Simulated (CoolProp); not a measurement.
The fluid at 257.7 K and 16.3 MPa flows at 3.9 m/s in a round tube of 50 mm bore and 45 µm roughness, fully developed (64/Re and Nu = 3.66 if laminar; Colebrook and Gnielinski if turbulent). The same conditions are run with several fluids, on thermodynamics alone (safety and materials aside).

Model: reference Helmholtz-energy equation of state of each fluid (toluene: Lemmon 2006; ammonia: Gao 2020; R236FA: Pan 2012; R404A: Lemmon 2003; CHF3 (R23): Penoncello 2003), in CoolProp. Blends and air are pseudo-pure fits.

### Question
Rank toluene, ammonia, R236FA, R404A, CHF3 (R23) by Reynolds number, highest first.

### Answer
CHF3 (R23) (1580000), R404A (895000), ammonia (595000), R236FA (479000), toluene (157000)

```tsv
fluid	Darcy friction factor	pressure drop (Pa/m)	heat-transfer coefficient (W/(m² K))	mass flow (kg/h)
toluene	0.0210	2900	3830	25100
ammonia	0.0197	2000	23500	18400
R236FA	0.0198	4610	5930	42200
R404A	0.0195	3750	7860	34900
CHF3 (R23)	0.0194	3650	11300	34200
```

Transport values come from each fluid's own correlations; those of R236FA are estimates that may be off by 10 % or more.
